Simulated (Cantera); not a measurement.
Premixed flame

A freely propagating, adiabatic, planar premixed flame of 9.96 % CH₃OH, 18.9 % O₂, 71.1 % N₂, equivalence ratio 0.79, unburnt at 373 K and 5.30 bar; mixture-averaged transport, grid criteria slope 0.08 and curve 0.16, no radiation.

Detailed kinetics in Cantera: GRI-Mech 3.0 (53 species, 325 reactions). GRI-Mech 3.0 was tuned for natural gas; its chemistry of methanol as a main component is partial and can be far from experiment. Burning velocities carry a grid error of a few per cent, more on coarse grids.

```tsv
z (mm)	T (K)	u (m/s)	x CH₃OH	x O₂	x CO	x CH₂CO	x H₂O₂	x C₂H₆
-0.413	374	0.217	0.0995	0.189	1.47e-5	<1e-8	5.54e-7	<1e-8
-0.275	378	0.220	0.0993	0.188	0.000111	<1e-8	4.21e-6	<1e-8
-0.206	396	0.231	0.0985	0.187	0.000522	<1e-8	1.97e-5	<1e-8
-0.138	501	0.294	0.0933	0.177	0.00304	1.39e-8	0.000113	<1e-8
-0.0688	908	0.547	0.0654	0.142	0.0143	1.20e-7	0.000486	<1e-8
-0.0344	1270	0.779	0.0342	0.108	0.0258	2.69e-7	0.000654	1.30e-8
0	1664	1.04	0.00254	0.0704	0.0357	4.09e-7	4.38e-5	1.52e-8
0.0344	1837	1.14	1.60e-6	0.0517	0.0219	2.43e-8	1.37e-6	<1e-8
0.0688	1923	1.18	<1e-8	0.0451	0.0124	<1e-8	9.89e-7	<1e-8
0.138	2001	1.22	<1e-8	0.0407	0.00543	<1e-8	6.09e-7	<1e-8
0.275	2048	1.25	<1e-8	0.0386	0.00205	<1e-8	3.43e-7	<1e-8
0.550	2067	1.26	<1e-8	0.0380	0.000768	<1e-8	2.22e-7	<1e-8
1.10	2071	1.26	<1e-8	0.0379	0.000510	<1e-8	1.99e-7	<1e-8
```
x: mole fraction of selected species; z is measured from the peak of heat release.

```
Item                          Value
------------------------  ---------
laminar burning velocity  21.6 cm/s
thermal thickness          0.138 mm
peak x(CO)                   0.0358
peak x(CH₂CO)               4.36e-7
peak x(H₂O₂)               0.000664
peak x(C₂H₆)                1.98e-8
```
